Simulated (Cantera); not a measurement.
**Thermodynamics of silicon oxide and oxynitride deposition, feed Si2H6 + NO + H2**

Input: 1 mol Si2H6, 0.22 mol NO, 1.3 mol H2.

Method: chemical equilibrium by Gibbs-energy minimisation in Cantera with the NASA 1993 tables (ideal gas, pure condensed phases). Candidate condensed phases: H2O, Si, SiO2, Si2N2O, Si3N4; 35 gas species. The feed counts by its element totals alone. Each liquid is taken as pure. Mutual solubility and eutectic melting of coexisting phases are not modelled. The tables hold silica as quartz up to 1696 K and as liquid above; real silica turns to tridymite and cristobalite and melts near 1996 K. Rates play no part.

Stable condensed phases:

```
T in K \ P in Pa
              5     21     85    350   1400   5900  24000 100000
   2025       A      A      B      B      B      B      B      B
   1875       B      B      B      B      B      B      C      C
   1725       B      B      B      B      B      C      C      D
   1575       B      B      B      C      C      C      D      D
   1425       C      C      C      C      D      D      D      D
   1275       C      D      D      D      D      D      D      D
   1125       D      D      D      D      D      D      D      D
    975       D      D      D      D      D      D      D      D
    825       D      D      D      D      D      D      D      D
    675       D      D      D      D      D      D      D      D
```

A: gas only; B: Si; C: Si + Si2N2O; D: Si + SiO2 + Si2N2O.
